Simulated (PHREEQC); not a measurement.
**Acid mine or pickling water (model solution)**

A made-up water analysis in mg/L, 16 °C, pH 3.5, pe 10.1:

| constituent | mg/L |
|---|---|
| Na | 95.5 |
| K | 59.4 |
| Ca | 38.4 |
| Mg | 158 |
| Cl | 256 |
| S(6) as SO4 | 854 |
| Zn | 3.02 |
| Pb | 32.5 |
| Cd | 47.5 |
| F | 1.18 |

Valence states are taken as typed.

All values are PHREEQC results (ion-association model, wateq4f.dat), not measurements.

### Question
Give the saturation index SI = log(IAP/K) of Fluorite (CaF2), Cotunnite (PbCl2), before anything precipitates. Which could form?

### Answer
Fluorite -1.61; Cotunnite -3.96. All of them are undersaturated. (pH 3.50.)
